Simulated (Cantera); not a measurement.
Input (Python, Cantera) and output of one run.

```python
import numpy as np
import cantera as ct

gas_names = """
    C CF CF2 CF3 CF4 CH CHF3 CH2 CH2F2 CH3 CH3F CH4 C2 C2F2 C2F4 C2H C2HF C2H2,acetylene C2H2,vinylidene
    C2H3,vinyl C2H4 C2H5 C2H6 C3 C3H3,propargyl C3H4,allene C3H4,propyne C3H4,cyclo- C3H5,allyl
    C3H6,propylene C3H6,cyclo- C3H7,n-propyl C3H7,i-propyl C3H8 C4 C4H2 C4H4,1,3-cyclo- C4H6,butadiene
    C4H6,2-butyne C4H6,cyclo- C4H8,1-butene C4H8,cis2-buten C4H8,tr2-butene C4H8,isobutene C4H8,cyclo-
    C4H9,n-butyl C4H9,i-butyl C4H9,s-butyl C4H9,t-butyl C4H10,isobutane C4H10,n-butane C5 C5H6,1,3cyclo-
    C5H8,cyclo- C5H10,1-pentene C5H10,cyclo- C5H11,pentyl C5H11,t-pentyl C5H12,n-pentane C5H12,i-pentane
    CH3C(CH3)2CH3 C6H2 C6H5,phenyl C6H6 C6H10,cyclo- C6H12,1-hexene C6H12,cyclo- C6H13,n-hexyl
    C7H7,benzyl C7H8 C7H14,1-heptene C7H15,n-heptyl C7H16,n-heptane C8H8,styrene C8H10,ethylbenz
    C8H16,1-octene C8H17,n-octyl C8H18,isooctane C8H18,n-octane C9H19,n-nonyl C10H8,naphthale
    C10H21,n-decyl C12H9,o-bipheny C12H10,bipheny F F2 H HF H2 H2F2 H3F3 H4F4 H5F5 H6F6 H7F7
""".split()
cond_names = """
    C(gr) C6H6(L) C7H8(L) C8H18(L),n-octa
""".split()


def load(file, names, dense=False):
    # The tables refer to 1 bar. Condensed volumes are neglected.
    table = {s.name: s for s in ct.Species.list_from_file(file)}
    out = []
    for n in names:
        d = dict(table[n].input_data)
        d["thermo"] = dict(d["thermo"], **{"reference-pressure": 1e5})
        if dense:
            d["equation-of-state"] = {"model": "constant-volume", "density": "1e6 g/cm^3"}
        out.append(ct.Species.from_dict(d))
    return out


gas = ct.Solution(thermo="ideal-gas", species=load("nasa_gas.yaml", gas_names))
cond = {s.name: ct.Solution(thermo="fixed-stoichiometry", species=[s], name=s.name)
        for s in load("nasa_condensed.yaml", cond_names, dense=True)}
atoms = {
    'CH3F': {'C': 1, 'H': 3, 'F': 1},
    'CH4': {'C': 1, 'H': 4},
}
top_T = {'C(gr)': 4500}  # K; cautious upper limits of use, not melting points


def equilibrate(T, P, feed):
    n = {}
    for name, mol in feed.items():
        for a, k in atoms[name].items():
            n[a] = n.get(a, 0.0) + k * mol
    gas.TPX = T, P, n
    mass = sum(n.values()) * gas.mean_molecular_weight
    gas.equilibrate("TP")
    valid = [c for c in cond.values() if c.min_temp <= T <= top_T.get(c.name, c.max_temp)]
    mix = ct.Mixture([(gas, mass / gas.mean_molecular_weight)] + [(c, 0.0) for c in valid])
    mix.T, mix.P = T, P
    mix.equilibrate("TP", solver="vcs", rtol=1e-11, max_steps=5000)
    return mix


results = []
feed = {'CH3F': 1, 'CH4': 0.096}  # mol
T = 825  # K
P = 8.8  # Pa
mix = equilibrate(T, P, feed)
results.append((T, P, feed, dict(zip(mix.species_names, mix.species_moles))))
x = sorted(zip(gas.X, gas.species_names), reverse=True)
print(f"T = {T:g} K  P = {P:g} Pa  gas = {mix.phase_moles(0):.4g} mol")
print("   x: " + "  ".join(f"{s} {v:.3e}" for v, s in x if v > 1e-05))
print("   condensed (mol): " + ("  ".join(f"{mix.phase(i).name} {mix.phase_moles(i):.4g}"
      for i in range(1, mix.n_phases) if mix.phase_moles(i) > 1e-12) or "none"))
```

It prints:

```
T = 825 K  P = 8.8 Pa  gas = 2.192 mol
   x: H2 5.438e-01  HF 4.562e-01  CH4 2.354e-05
   condensed (mol): C(gr) 1.096
```

Cantera equilibrium calculation (NASA polynomials, part measured and part estimated; ideal gas, pure solids and liquids).
